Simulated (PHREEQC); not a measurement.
PHREEQC input (Pitzer model, pitzer.dat):

```
SOLUTION 1
  temp 70
  units mol/kgw
  pH 7 charge
  Cl 0.00923
  Ba 0.0044
  C(4) 0.00014
  Na 0.00071
END
```

Output (species under 1e-12 mol/kgw left out):

```
Initial solution 1.

-----------------------------Solution composition------------------------------

	Elements           Molality       Moles

	Ba                4.400e-03   4.400e-03
	C(4)              1.400e-04   1.400e-04
	Cl                9.230e-03   9.230e-03
	Na                7.100e-04   7.100e-04

----------------------------Description of solution----------------------------

                                       pH  =   8.847      Charge balance
                                       pe  =   4.000
    Specific Conductance (µS/cm,  70°C)  = 2591
                        Density (g/cm³)  =   0.97858
                               Volume (L)  =   1.02287
                        Activity of water  =   1.000
                 Ionic strength (mol/kgw)  =   1.392e-02
                       Mass of water (kg)  =   1.000e+00
                 Total alkalinity (eq/kg)  =   2.800e-04
                       Total CO2 (mol/kg)  =   1.400e-04
                       Temperature (°C)  =  70.00
                  Electrical balance (eq)  =   1.178e-11
 Percent error, 100*(Cat-|An|)/(Cat+|An|)  =   0.00
                               Iterations  =   9
                         Gamma iterations  =   3
                      Osmotic coefficient  =   0.92381
                         Density of water  =   0.97776
                                  Total H  = 1.110127e+02
                                  Total O  = 5.550677e+01

----------------------------Distribution of species----------------------------

                                                    MacInnes  MacInnes
                                MacInnes       Log       Log       Log    mole V
   Species          Molality    Activity  Molality  Activity     Gamma  cm³/mol

   OH-             1.300e-04   1.136e-04    -3.886    -3.945    -0.058     -4.10
   H+              1.626e-09   1.422e-09    -8.789    -8.847    -0.058      0.00
   H2O             5.551e+01   9.998e-01     1.744    -0.000     0.000     18.43
Ba            4.400e-03
   Ba+2            4.400e-03   2.623e-03    -2.357    -2.581    -0.225    -11.07
C(4)          1.400e-04
   HCO3-           1.294e-04   1.124e-04    -3.888    -3.949    -0.061     25.91
   CO3-2           1.032e-05   5.748e-06    -4.986    -5.240    -0.254     -3.45
   CO2             3.174e-07   3.174e-07    -6.498    -6.498     0.000     36.77
Cl            9.230e-03
   Cl-             9.230e-03   8.099e-03    -2.035    -2.092    -0.057     17.88
Na            7.100e-04
   Na+             7.100e-04   6.208e-04    -3.149    -3.207    -0.058      0.04

------------------------------Saturation indices-------------------------------

  Phase               SI** log IAP   log K(343 K,   1 atm)

  CO2(g)           -4.65     -6.50   -1.85  CO2
  H2O(g)           -0.52     -0.00    0.51  H2O
  Halite           -6.92     -5.30    1.62  NaCl
  Nahcolite        -6.55    -17.29  -10.74  NaHCO3
  Natron          -10.83    -11.66   -0.82  Na2CO3:10H2O
  Trona           -17.57    -28.95  -11.38  Na3H(CO3)2:2H2O

**For a gas, SI = log10(fugacity). Fugacity = pressure * phi / 1 atm.
  For ideal gases, phi = 1.
```

Precipitation was switched off in this run. Species that the database lacks are ignored. At this temperature some constants are extrapolated from 25 °C, and those without enthalpy data are left unchanged. Rows of some solids may be left out of the saturation table. The pe isn't typed and stays at its default of 4, so the indices of metals, sulfur and redox gases mean little. Solids whose constants lack an enthalpy keep their 25 °C log K in the table.
